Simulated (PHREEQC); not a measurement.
Brine: speciation

Solution (25 °C): 2.3 mol/kgw Na2CO3, 0.55 mol/kgw H3BO3, 0.00026 mol/kgw H4SiO4 and 0.87 mol/kgw KOH. Closed to the air; pH follows from the charge balance.

Equilibrium calculation in PHREEQC: Pitzer model, pitzer.dat.

Q: Give the saturation index SI = log(IAP/K) of Trona (Na3H(CO3)2:2H2O), Nahcolite (NaHCO3), Borax (Na2(B4O5(OH)4):8H2O), before anything precipitates. Which could form?

A: Trona -3.63; Nahcolite -3.69; Borax -5.64. All of them are undersaturated. (pH 13.69.)

In brines, pH and single-ion activities rest on the MacInnes convention.

A positive SI says that a solid can form, not how fast.
